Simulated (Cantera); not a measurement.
Standard-state values (1 bar) from the NASA 1993 polynomials, evaluated with Cantera. Values are per mole of reaction as written; species without (g) are pure solids or liquids, kept so even where they would boil at 1 bar. NbO: taken at fixed stoichiometry.

Nb + 2 Nb₂O₅ → 5 NbO₂

| T (K) | ΔH° (kJ) | ΔS° (J/K) | ΔG° (kJ) | log10 K | condensed phases |
|---|---|---|---|---|---|
| 300 | ___ | ___ | ___ | ___ | Nb(s), Nb₂O₅(s), NbO₂(s) |
| 1598 | ___ | ___ | ___ | ___ | Nb(s), Nb₂O₅(s), NbO₂(s) |
| 1698 | -118.3 | 16.7 | -146.6 | 4.51 | Nb(s), Nb₂O₅(s), NbO₂(s) |
| 1798 | -326.6 | -100.0 | -146.8 | 4.26 | Nb(s), Nb₂O₅(l), NbO₂(s) |
| 1898 | -336.8 | -105.5 | -136.5 | 3.76 | Nb(s), Nb₂O₅(l), NbO₂(s) |
| 1998 | -347.0 | -110.8 | -125.7 | 3.29 | Nb(s), Nb₂O₅(l), NbO₂(s) |

Question: Fill in the missing entries.

Answer: 
- 300, ΔH° (kJ): -175.7
- 300, ΔS° (J/K): -38.7
- 300, ΔG° (kJ): -164.1
- 300, log10 K: 28.57
- 1598, ΔH° (kJ): -120.2
- 1598, ΔS° (J/K): 15.5
- 1598, ΔG° (kJ): -145.0
- 1598, log10 K: 4.74
